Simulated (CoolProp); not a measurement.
A simple Rankine cycle with R1234yf: condensing at 289.15 K, boiler at 2.25 MPa, turbine inlet 352.8 K, turbine efficiency 0.65, pump efficiency 0.6, no recuperator. Each further row changes one setting.

The numbers come from the reference Helmholtz-energy equation of state, Lemmon 2022 in CoolProp.

| case | thermal efficiency (%) | net work (kJ/kg) | heat in (kJ/kg) | turbine exit temperature (K) | volume ratio over the turbine |
|---|---|---|---|---|---|
| as stated | 7.9 | 14.5 | 185 | 306.8 | 5.25 |
| turbine inlet 372.8 K | 8.1 | 17.2 | 213 | 332.4 | 4.80 |
| condensing temperature 281.15 K | 9.0 | 17.5 | 195 | 301.5 | 6.76 |
| boiler pressure 1.57 MPa | 6.5 | 13.1 | 200 | 324.0 | 3.21 |
| turbine efficiency 0.55 | 6.5 | 11.9 | 185 | 309.5 | 5.32 |
